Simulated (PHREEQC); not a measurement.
0.022 mol of Quartz (SiO2) reacts with 1 kg of water at 40 °C by the database's rate law, with 4.8 m² per mol, salt factor 1. Oxygen is held at 0.21 atm. CO2 is held at log p = -3.4 (atm). No other solid was allowed to form.

Base run: PHREEQC, ion-association model, phreeqc.dat. Each further column changes one thing. The table gives dissolved Si (mol/kgw).

```csv
time (s),base,surface area ten times larger,temperature from 40 to 55 °C
1.88e7,2.29e-7,2.27e-6,1.11e-6
5.62e7,6.85e-7,[?],3.31e-6
9.38e7,1.14e-6,1.11e-5,5.50e-6
1.31e8,1.59e-6,1.53e-5,7.66e-6
1.88e8,2.27e-6,[?],1.09e-5
2.25e8,2.72e-6,[?],1.30e-5
2.62e8,3.17e-6,2.92e-5,1.51e-5
3.00e8,3.62e-6,3.29e-5,1.72e-5
```

Complete the blanks.


- 5.62e7, surface area ten times larger: 6.73e-6
- 1.88e8, surface area ten times larger: 2.14e-5
- 2.25e8, surface area ten times larger: 2.53e-5

Away from 25 °C the constants follow the database's enthalpies or fits; those with neither stay at their 25 °C values.
